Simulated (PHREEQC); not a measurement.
PHREEQC input (ion-association model, phreeqc.dat):

```
SOLUTION 1
  temp 65
  units mol/kgw
  pH 7 charge
  Cl 0.3864
  Ba 0.0012
  Ca 0.192
END
```

Output (species under 1e-12 mol/kgw left out):

```
Initial solution 1.

-----------------------------Solution composition------------------------------

	Elements           Molality       Moles

	Ba                1.200e-03   1.200e-03
	Ca                1.920e-01   1.920e-01
	Cl                3.864e-01   3.864e-01

----------------------------Description of solution----------------------------

                                       pH  =   6.395      Charge balance
                                       pe  =   4.000
    Specific Conductance (µS/cm,  65°C)  = 62749
                        Density (g/cm³)  =   0.99768
                               Volume (L)  =   1.02393
                        Activity of water  =   0.990
                 Ionic strength (mol/kgw)  =   5.796e-01
                       Mass of water (kg)  =   1.000e+00
                 Total alkalinity (eq/kg)  =   2.233e-11
                       Temperature (°C)  =  65.00
                  Electrical balance (eq)  =   1.757e-11
 Percent error, 100*(Cat-|An|)/(Cat+|An|)  =   0.00
                               Iterations  =   3
                                  Total H  = 1.110124e+02
                                  Total O  = 5.550622e+01

----------------------------Distribution of species----------------------------

                                               Log       Log       Log    mole V
   Species          Molality    Activity  Molality  Activity     Gamma  cm³/mol

   H+              5.399e-07   4.026e-07    -6.268    -6.395    -0.127      0.00
   OH-             5.151e-07   3.091e-07    -6.288    -6.510    -0.222     -2.44
   H2O             5.551e+01   9.901e-01     1.744    -0.004     0.000     18.37
Ba            1.200e-03
   Ba+2            1.200e-03   2.170e-04    -2.921    -3.664    -0.743     -9.54
   BaOH+           2.765e-11   1.808e-11   -10.558   -10.743    -0.185     (0)
Ca            1.920e-01
   Ca+2            1.920e-01   4.372e-02    -0.717    -1.359    -0.643    -16.57
   CaOH+           2.478e-08   1.784e-08    -7.606    -7.749    -0.143     (0)
Cl            3.864e-01
   Cl-             3.864e-01   2.392e-01    -0.413    -0.621    -0.208     18.85

------------------------------Saturation indices-------------------------------

  Phase               SI** log IAP   log K(338 K,   1 atm)

  H2(g)           -20.95    -24.09   -3.14  H2
  H2O(g)           -0.61     -0.00    0.61  H2O
  O2(g)           -29.74    -32.82   -3.08  O2

**For a gas, SI = log10(fugacity). Fugacity = pressure * phi / 1 atm.
  For ideal gases, phi = 1.
```

No solid was allowed to form. Constants without temperature data keep their 25 °C values here. Rows of some solids may be left out of the saturation table. The pe isn't typed and stays at its default of 4, so the indices of metals, sulfur and redox gases mean little. Solids whose constants lack an enthalpy keep their 25 °C log K in the table.
